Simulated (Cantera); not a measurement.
A Cantera script and what it prints.

```python
import numpy as np
import cantera as ct

gas_names = """
    C CF CF2 CF3 CF4 CH CHF3 CH2 CH2F2 CH3 CH3F CH4 C2 C2F2 C2F4 C2H C2HF C2H2,acetylene C2H2,vinylidene
    C2H3,vinyl C2H4 C2H5 C2H6 C3 C3H3,propargyl C3H4,allene C3H4,propyne C3H4,cyclo- C3H5,allyl
    C3H6,propylene C3H6,cyclo- C3H7,n-propyl C3H7,i-propyl C3H8 C4 C4H2 C4H4,1,3-cyclo- C4H6,butadiene
    C4H6,2-butyne C4H6,cyclo- C4H8,1-butene C4H8,cis2-buten C4H8,tr2-butene C4H8,isobutene C4H8,cyclo-
    C4H9,n-butyl C4H9,i-butyl C4H9,s-butyl C4H9,t-butyl C4H10,isobutane C4H10,n-butane C5 C5H6,1,3cyclo-
    C5H8,cyclo- C5H10,1-pentene C5H10,cyclo- C5H11,pentyl C5H11,t-pentyl C5H12,n-pentane C5H12,i-pentane
    CH3C(CH3)2CH3 C6H2 C6H5,phenyl C6H6 C6H10,cyclo- C6H12,1-hexene C6H12,cyclo- C6H13,n-hexyl
    C7H7,benzyl C7H8 C7H14,1-heptene C7H15,n-heptyl C7H16,n-heptane C8H8,styrene C8H10,ethylbenz
    C8H16,1-octene C8H17,n-octyl C8H18,isooctane C8H18,n-octane C9H19,n-nonyl C10H8,naphthale
    C10H21,n-decyl C12H9,o-bipheny C12H10,bipheny F F2 H HF H2 H2F2 H3F3 H4F4 H5F5 H6F6 H7F7 Si SiC SiC2
    SiC4H12 SiF SiF2 SiF3 SiF4 SiH SiHF3 SiH2 SiH2F2 SiH3 SiH3F SiH4 Si2 Si2C Si3
""".split()
cond_names = """
    C(gr) C6H6(L) C7H8(L) C8H18(L),n-octa Si(cr) Si(L) SiC(b)
""".split()


def load(file, names, dense=False):
    # The tables refer to 1 bar. Condensed volumes are neglected.
    table = {s.name: s for s in ct.Species.list_from_file(file)}
    out = []
    for n in names:
        d = dict(table[n].input_data)
        d["thermo"] = dict(d["thermo"], **{"reference-pressure": 1e5})
        if dense:
            d["equation-of-state"] = {"model": "constant-volume", "density": "1e6 g/cm^3"}
        out.append(ct.Species.from_dict(d))
    return out


gas = ct.Solution(thermo="ideal-gas", species=load("nasa_gas.yaml", gas_names))
cond = {s.name: ct.Solution(thermo="fixed-stoichiometry", species=[s], name=s.name)
        for s in load("nasa_condensed.yaml", cond_names, dense=True)}
atoms = {
    'CHF3': {'C': 1, 'H': 1, 'F': 3},
    'Si': {'Si': 1},
}
top_T = {'C(gr)': 4500, 'SiC(b)': 3050}  # K; cautious upper limits of use, not melting points


def equilibrate(T, P, feed):
    n = {}
    for name, mol in feed.items():
        for a, k in atoms[name].items():
            n[a] = n.get(a, 0.0) + k * mol
    gas.TPX = T, P, n
    mass = sum(n.values()) * gas.mean_molecular_weight
    gas.equilibrate("TP")
    valid = [c for c in cond.values() if c.min_temp <= T <= top_T.get(c.name, c.max_temp)]
    mix = ct.Mixture([(gas, mass / gas.mean_molecular_weight)] + [(c, 0.0) for c in valid])
    mix.T, mix.P = T, P
    mix.equilibrate("TP", solver="vcs", rtol=1e-11, max_steps=5000)
    return mix


results = []
T = 1175  # K
P = 930  # Pa
for m in [0.07, 0.094, 0.13, 0.17, 0.23, 0.31, 0.42, 0.57, 0.77, 1, 1.4]:
    feed = {'CHF3': 1, 'Si': m}  # mol
    mix = equilibrate(T, P, feed)
    results.append((T, P, feed, dict(zip(mix.species_names, mix.species_moles))))

top = {s: max(r[3][s] / sum(r[3][g] for g in gas_names) for r in results) for s in gas_names}
cols = sorted((s for s in top if top[s] > 1e-06), key=lambda s: -top[s])[:7]
seen = [c for c in cond_names if any(r[3].get(c, 0) > 1e-12 for r in results)]
print("log10 of partial pressures in bar; condensed amounts in mol")
print(f"{'n(Si)':>10s}" + "".join(f"{s[:9]:>10s}" for s in cols + seen))
for T, P, feed, n in results:
    ng = sum(n[g] for g in gas_names)
    print(f"{feed['Si']:10.4g}" + "".join(f"{np.log10(max(n[s] / ng * P / 1e5, 1e-99)):10.3f}" for s in cols)
          + "".join(f"{n.get(c, 0):10.4g}" for c in seen))
```

It prints:

```
log10 of partial pressures in bar; condensed amounts in mol
     n(Si)        HF      SiF4        H2       CF4     SiHF3      SiF3       CH4     C(gr)    SiC(b)
      0.07    -2.208    -3.363   -11.167    -2.574   -16.931   -12.644   -24.052      0.57         0
     0.094    -2.208    -3.234   -11.155    -2.599   -16.790   -12.510   -24.027     0.594         0
      0.13    -2.208    -3.094   -11.135    -2.639   -16.629   -12.359   -23.987      0.63         0
      0.17    -2.208    -2.977   -11.110    -2.689   -16.488   -12.230   -23.937      0.67         0
      0.23    -2.208    -2.846   -11.066    -2.776   -16.313   -12.077   -23.850      0.73         0
      0.31    -2.208    -2.716   -10.990    -2.929   -16.107   -11.909   -23.698      0.81         0
      0.42    -2.208    -2.584   -10.802    -3.305   -15.787   -11.684   -23.322      0.92         0
      0.57    -2.330    -2.431    -3.041   -19.315    -7.751    -7.528    -7.799         1         0
      0.77    -4.737    -2.257    -2.432   -30.160    -4.561    -4.642    -6.583     0.981   0.01892
         1    -4.737    -2.257    -2.432   -30.160    -4.561    -4.642    -6.583     0.751    0.2489
       1.4    -4.737    -2.257    -2.432   -30.160    -4.561    -4.642    -6.583     0.351    0.6489
```

These are equilibrium values from Cantera (NASA tables, ideal gas, pure condensed phases), not measurements of a reactor. The tables' values for SiF3, SiF2 are old estimates; treat these amounts as uncertain. Gases not in the tables: C2F6 and larger saturated fluorocarbons.
